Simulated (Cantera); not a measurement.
# Thermodynamics of silicon carbide growth, feed SiCl₄ + C₂H₄ + H₂

Input: 1 mol SiCl₄, 0.74 mol C₂H₄, a varied amount of H₂, held at 0.0270 bar.

Equilibrium computed with Cantera from the NASA thermochemical tables; the gas is ideal and each condensed phase is pure. Candidate condensed phases: C, C₆H₆, C₇H₈, C₈H₁₈, Si, SiC; 109 gas species. The tables' values for SiCl₃ are old estimates. Equilibrium is a limit: real reactors are often held back by kinetics, nucleation or transport.

Stable condensed phases:

```
T in K \ n(H₂) in mol
          50 140 230 310 400 490 580
   2100    A   A   B   B   B   B   B
   2075    A   A   B   B   B   B   B
   2050    A   A   A   B   B   B   B
   2025    A   A   A   B   B   B   B
   2000    A   A   A   A   B   B   B
   1975    A   A   A   A   B   B   B
   1950    A   A   A   A   A   B   B
   1925    A   A   A   A   A   A   B
   1900    A   A   A   A   A   A   A
   1875    A   A   A   A   A   A   A
   1850    A   A   A   A   A   A   A
   1825    A   A   A   A   A   A   A
```

A: C + SiC; B: SiC.
